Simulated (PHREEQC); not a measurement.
Dissolve 0.25 mol/kgw NaHSO4, 0.0031 mol/kgw Na2SO4 and 0.4 mol/kgw KCl at 15 °C. Closed to the air; pH follows from the charge balance.

All values are PHREEQC results (ion-association model, phreeqc.dat), not measurements.

**Question.** Give the saturation index SI = log(IAP/K) of Sylvite (KCl), Halite (NaCl), before anything precipitates. Which could form?

**Answer.** Sylvite -2.09; Halite -2.92. All of them are undersaturated. (pH 1.04.)

Caution: at this ionic strength the ion-association model is outside its range; a Pitzer model would be the better tool where its parameters exist.

A positive SI says that a solid can form, not how fast.
